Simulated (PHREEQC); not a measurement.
PHREEQC input (ion-association model, phreeqc.dat):

```
SOLUTION 1
  temp 25
  pressure 300
  units mol/kgw
  pH 7 charge
  Cl 0.44
  Cu(2) 0.17
  S(6) 0.00072
  K 0.1
END
```

Output (species under 1e-08 mol/kgw left out):

```
Initial solution 1.

-----------------------------Solution composition------------------------------

	Elements           Molality       Moles

	Cl                4.400e-01   4.400e-01
	Cu(2)             1.700e-01   1.700e-01
	K                 1.000e-01   1.000e-01
	S(6)              7.200e-04   7.200e-04

----------------------------Description of solution----------------------------

                                       pH  =   2.960      Charge balance
                                       pe  =   4.000
    Specific Conductance (µS/cm,  25°C)  = 34695
                        Density (g/cm³)  =   1.03500
                               Volume (L)  =   0.99554
                        Activity of water  =   0.989
                 Ionic strength (mol/kgw)  =   5.363e-01
                       Mass of water (kg)  =   1.000e+00
                 Total alkalinity (eq/kg)  =  -1.440e-03
                       Temperature (°C)  =  25.00
                           Pressure (atm)  = 300.00
                  Electrical balance (eq)  =   2.377e-10
 Percent error, 100*(Cat-|An|)/(Cat+|An|)  =   0.00
                               Iterations  =   8
                                  Total H  = 1.110139e+02
                                  Total O  = 5.550910e+01

----------------------------Distribution of species----------------------------

                                               Log       Log       Log    mole V
   Species          Molality    Activity  Molality  Activity     Gamma  cm³/mol

   H+              1.433e-03   1.096e-03    -2.844    -2.960    -0.116      0.00
   H2O             5.551e+01   9.886e-01     1.744    -0.005     0.000     17.83
Cl            4.400e-01
   Cl-             4.016e-01   2.608e-01    -0.396    -0.584    -0.187     18.84
   CuCl+           3.364e-02   2.183e-02    -1.473    -1.661    -0.188      1.66
   CuCl2           2.377e-03   2.689e-03    -2.624    -2.570     0.054     31.02
   CuCl3-          7.051e-06   4.577e-06    -5.152    -5.339    -0.188     (0)
   CuCl4-2         3.513e-08   7.531e-09    -7.454    -8.123    -0.669     (0)
Cu(2)         1.700e-01
   Cu+2            1.337e-01   3.335e-02    -0.874    -1.477    -0.603    -22.88
   CuCl+           3.364e-02   2.183e-02    -1.473    -1.661    -0.188      1.66
   CuCl2           2.377e-03   2.689e-03    -2.624    -2.570     0.054     31.02
   CuSO4           3.286e-04   3.717e-04    -3.483    -3.430     0.054     13.09
   CuCl3-          7.051e-06   4.577e-06    -5.152    -5.339    -0.188     (0)
   CuOH+           4.355e-07   2.827e-07    -6.361    -6.549    -0.188     (0)
   Cu2(OH)2+2      1.176e-07   3.497e-08    -6.930    -7.456    -0.527     (0)
   CuCl4-2         3.513e-08   7.531e-09    -7.454    -8.123    -0.669     (0)
K             1.000e-01
   K+              9.996e-02   6.426e-02    -1.000    -1.192    -0.192     10.47
   KSO4-           4.139e-05   2.862e-05    -4.383    -4.543    -0.160     34.22
S(6)          7.200e-04
   SO4-2           3.426e-04   6.991e-05    -3.465    -4.155    -0.690     15.75
   CuSO4           3.286e-04   3.717e-04    -3.483    -3.430     0.054     13.09
   KSO4-           4.139e-05   2.862e-05    -4.383    -4.543    -0.160     34.22
   HSO4-           7.479e-06   5.523e-06    -5.126    -5.258    -0.132     40.25

------------------------------Saturation indices-------------------------------

  Phase               SI** log IAP   log K(298 K, 300 atm)

  H2(g)           -13.97    -17.22   -3.25  H2
  H2O(g)           -1.41     -0.01    1.41  H2O
  O2(g)           -55.17    -58.22   -3.05  O2
  Sylvite          -2.72     -1.78    0.94  KCl

**For a gas, SI = log10(fugacity). Fugacity = pressure * phi / 1 atm.
  For ideal gases, phi = 1.
```

Precipitation was switched off in this run. Under pressure, the constants of complexes without a molar volume in the database are unreliable. Rows of some solids may be left out of the saturation table. The pe isn't typed and stays at its default of 4, so the indices of metals, sulfur and redox gases mean little. The printed conductance leaves out ions that have no diffusion coefficient in the database. Solids without a molar volume get a wrong pressure term in the table.
